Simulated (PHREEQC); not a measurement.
PHREEQC input (ion-association model, wateq4f.dat):

```
SOLUTION 1
  temp 25
  units mmol/kgw
  pH 7 charge
  B 60
  F 240
  Na 60
END
```

Output (species under 1e-08 mol/kgw left out):

```
Initial solution 1.

-----------------------------Solution composition------------------------------

	Elements           Molality       Moles

	B                 6.000e-02   6.000e-02
	F                 2.400e-01   2.400e-01
	Na                6.000e-02   6.000e-02

----------------------------Description of solution----------------------------

                                       pH  =   2.774      Charge balance
                                       pe  =   4.000
                        Activity of water  =   0.998
                 Ionic strength (mol/kgw)  =   6.192e-02
                       Mass of water (kg)  =   1.000e+00
                 Total alkalinity (eq/kg)  =  -1.800e-01
                       Temperature (°C)  =  25.00
                  Electrical balance (eq)  =  -8.961e-13
 Percent error, 100*(Cat-|An|)/(Cat+|An|)  =  -0.00
                               Iterations  =  10
                                  Total H  = 1.110292e+02
                                  Total O  = 5.551462e+01

----------------------------Distribution of species----------------------------

                                               Log       Log       Log    mole V
   Species          Molality    Activity  Molality  Activity     Gamma  cm³/mol

   H+              1.991e-03   1.682e-03    -2.701    -2.774    -0.073      0.00
   H2O             5.551e+01   9.978e-01     1.744    -0.001     0.000     18.07
B             6.000e-02
   BF4-            5.481e-02   4.300e-02    -1.261    -1.367    -0.105     (0)
   BF3OH-          3.232e-03   2.536e-03    -2.490    -2.596    -0.105     (0)
   H3BO3           1.250e-03   1.268e-03    -2.903    -2.897     0.006     (0)
   BF2(OH)2-       7.083e-04   5.557e-04    -3.150    -3.255    -0.105     (0)
   BF(OH)3-        1.588e-06   1.246e-06    -5.799    -5.904    -0.105     (0)
F             2.400e-01
   BF4-            5.481e-02   4.300e-02    -1.261    -1.367    -0.105     (0)
   HF              6.140e-03   6.228e-03    -2.212    -2.206     0.006     (0)
   BF3OH-          3.232e-03   2.536e-03    -2.490    -2.596    -0.105     (0)
   F-              3.098e-03   2.469e-03    -2.509    -2.608    -0.099     (0)
   BF2(OH)2-       7.083e-04   5.557e-04    -3.150    -3.255    -0.105     (0)
   H2F2            9.965e-05   1.011e-04    -4.002    -3.995     0.006     (0)
   HF2-            7.404e-05   5.899e-05    -4.131    -4.229    -0.099     (0)
   NaF             6.807e-05   6.904e-05    -4.167    -4.161     0.006     (0)
   BF(OH)3-        1.588e-06   1.246e-06    -5.799    -5.904    -0.105     (0)
Na            6.000e-02
   Na+             5.993e-02   4.860e-02    -1.222    -1.313    -0.091     (0)
   NaF             6.807e-05   6.904e-05    -4.167    -4.161     0.006     (0)

------------------------------Saturation indices-------------------------------

  Phase               SI** log IAP   log K(298 K,   1 atm)

  H2(g)           -13.55    -16.70   -3.15  H2
  H2O(g)           -1.51     -0.00    1.51  H2O
  O2(g)           -56.09    -58.99   -2.89  O2

**For a gas, SI = log10(fugacity). Fugacity = pressure * phi / 1 atm.
  For ideal gases, phi = 1.
```

This is a speciation only: nothing precipitates in the calculation. Real BF4- forms and hydrolyses slowly; the run takes it at equilibrium. Rows of some solids may be left out of the saturation table. The pe isn't typed and stays at its default of 4, so the indices of metals, sulfur and redox gases mean little.
